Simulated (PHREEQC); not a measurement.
Part of a PHREEQC output (ion-association model, phreeqc.dat) (species under 1e-09 mol/kgw left out):

```
Initial solution 1.

-----------------------------Solution composition------------------------------

	Elements           Molality       Moles

	K                 6.940e-03   6.940e-03
	P                 2.200e-03   2.200e-03
	S(-2)             1.700e-04   1.700e-04
	S(6)              1.700e-04   1.700e-04

----------------------------Description of solution----------------------------

                                       pH  =  11.202      Charge balance
                                       pe  =   4.000
    Specific Conductance (µS/cm,  25°C)  = 1053
                        Density (g/cm³)  =   0.99751
                               Volume (L)  =   1.00304
                        Activity of water  =   1.000
                 Ionic strength (mol/kgw)  =   9.741e-03
                       Mass of water (kg)  =   1.000e+00
                 Total alkalinity (eq/kg)  =   4.400e-03
                       Temperature (°C)  =  25.00
                  Electrical balance (eq)  =  -5.809e-12
 Percent error, 100*(Cat-|An|)/(Cat+|An|)  =  -0.00
                               Iterations  =  11
                                  Total H  = 1.110164e+02
                                  Total O  = 5.551749e+01

---------------------------------Redox couples---------------------------------

	Redox couple             pe  Eh (volts)

	S(-2)/S(6)          -8.4128     -0.4977

----------------------------Distribution of species----------------------------

                                               Log       Log       Log    mole V
   Species          Molality    Activity  Molality  Activity     Gamma  cm³/mol

   OH-             1.790e-03   1.613e-03    -2.747    -2.792    -0.045     -4.03
   H2O             5.551e+01   9.998e-01     1.744    -0.000     0.000     18.07
K             6.940e-03
   K+              6.917e-03   6.235e-03    -2.160    -2.205    -0.045      9.07
   KHPO4-          1.752e-05   1.588e-05    -4.756    -4.799    -0.043     38.18
   KSO4-           5.338e-06   4.837e-06    -5.273    -5.315    -0.043     34.17
P             2.200e-03
   HPO4-2          1.946e-03   1.306e-03    -2.711    -2.884    -0.173      6.96
   PO4-3           2.362e-04   9.382e-05    -3.627    -4.028    -0.401    -22.68
   KHPO4-          1.752e-05   1.588e-05    -4.756    -4.799    -0.043     38.18
   H2PO4-          1.457e-07   1.320e-07    -6.837    -6.879    -0.043     33.28
S(-2)         1.700e-04
   HS-             1.657e-04   1.493e-04    -3.781    -3.826    -0.045     20.67
   S-2             4.283e-06   2.874e-06    -5.368    -5.541    -0.173     (0)
   H2S             8.174e-09   8.193e-09    -8.088    -8.087     0.001     37.16
S(6)          1.700e-04
   SO4-2           1.647e-04   1.104e-04    -3.783    -3.957    -0.174     14.77
   KSO4-           5.338e-06   4.837e-06    -5.273    -5.315    -0.043     34.17

------------------------------Saturation indices-------------------------------

  Phase               SI** log IAP   log K(298 K,   1 atm)

  H2(g)           -30.45    -33.55   -3.10  H2
  H2O(g)           -1.50     -0.00    1.50  H2O
  H2S(g)           -7.04    -15.03   -7.99  H2S
  O2(g)           -22.38    -25.27   -2.89  O2
  Sulfur           17.44     22.32    4.88  S

**For a gas, SI = log10(fugacity). Fugacity = pressure * phi / 1 atm.
  For ideal gases, phi = 1.
```

What share of the P does its main species hold, and what mean charge does dissolved P carry?

HPO4-2 holds 88 % of the P; over all its species the charge per P is -2.10.

Precipitation was switched off in this run. Complexes and solids missing from the database can't appear. Rows of some solids may be left out of the saturation table. The pe isn't typed and stays at its default of 4, so the indices of metals, sulfur and redox gases mean little.
